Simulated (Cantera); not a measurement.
A perfectly stirred reactor is fed with C₂H₆ : O₂ : N₂ = 1 : 3.57 : 13.4 (molar parts), equivalence ratio 0.98, at 750 Torr; it is adiabatic with a 775 K inlet, and is followed from long to short residence time, starting on the burning branch (τ in s: 0.021, 0.013, 0.0078, 0.0047, 0.0028, 0.0017, 0.001, 0.00062, 0.00037, 0.00022, 0.00014, 8.1e-05, 4.9e-05).

Detailed kinetics in Cantera: GRI-Mech 3.0 (53 species, 325 reactions).

x: mole fraction; the columns are a selection and need not sum to one.

| τ (s) | T (K) | x C₂H₆ | x O₂ | x CO₂ | x N₂O | x CH₃ | x HCO | x CO |
|---|---|---|---|---|---|---|---|---|
| 0.021 | 2441 | 3.66e-7 | 0.0153 | 0.0820 | 2.62e-7 | 2.24e-6 | [?] | 0.0241 |
| 0.013 | 2429 | 5.89e-7 | 0.0161 | 0.0810 | 2.49e-7 | 3.30e-6 | [?] | 0.0250 |
| 0.0078 | 2410 | 9.78e-7 | 0.0172 | 0.0794 | 2.29e-7 | 4.85e-6 | [?] | 0.0264 |
| 0.0047 | 2384 | 1.61e-6 | 0.0185 | 0.0774 | 2.07e-7 | 6.96e-6 | [?] | 0.0281 |
| 0.0028 | 2352 | 2.67e-6 | 0.0200 | 0.0751 | 1.84e-7 | 9.99e-6 | [?] | 0.0302 |
| 0.0017 | 2316 | 4.32e-6 | 0.0216 | 0.0726 | 1.66e-7 | 1.42e-5 | [?] | 0.0324 |
| 0.0010 | 2275 | 7.18e-6 | 0.0232 | 0.0699 | 1.50e-7 | 2.11e-5 | [?] | 0.0346 |
| 0.00062 | 2237 | 1.14e-5 | 0.0247 | 0.0675 | 1.39e-7 | 3.07e-5 | [?] | 0.0367 |
| 0.00037 | 2197 | 1.87e-5 | 0.0264 | 0.0649 | 1.30e-7 | 4.72e-5 | [?] | 0.0389 |
| 0.00022 | 2158 | 3.14e-5 | 0.0283 | 0.0621 | 1.23e-7 | 7.47e-5 | [?] | 0.0413 |
| 0.00014 | 2124 | 5.03e-5 | 0.0303 | 0.0592 | 1.17e-7 | 0.000114 | [?] | 0.0438 |
| 8.1e-5 | 2083 | 9.32e-5 | 0.0336 | 0.0545 | 1.10e-7 | 0.000202 | [?] | 0.0478 |
| 4.9e-5 | 2037 | 0.000180 | 0.0387 | 0.0476 | 9.99e-8 | 0.000373 | [?] | 0.0536 |

Problem. Some entries are withheld; supply them.

Solution. 
- 0.021, x HCO: 1.09e-7
- 0.013, x HCO: 1.71e-7
- 0.0078, x HCO: 2.77e-7
- 0.0047, x HCO: 4.47e-7
- 0.0028, x HCO: 7.31e-7
- 0.0017, x HCO: 1.18e-6
- 0.0010, x HCO: 1.95e-6
- 0.00062, x HCO: 3.08e-6
- 0.00037, x HCO: 5.07e-6
- 0.00022, x HCO: 8.41e-6
- 0.00014, x HCO: 1.31e-5
- 8.1e-5, x HCO: 2.29e-5
- 4.9e-5, x HCO: 3.90e-5
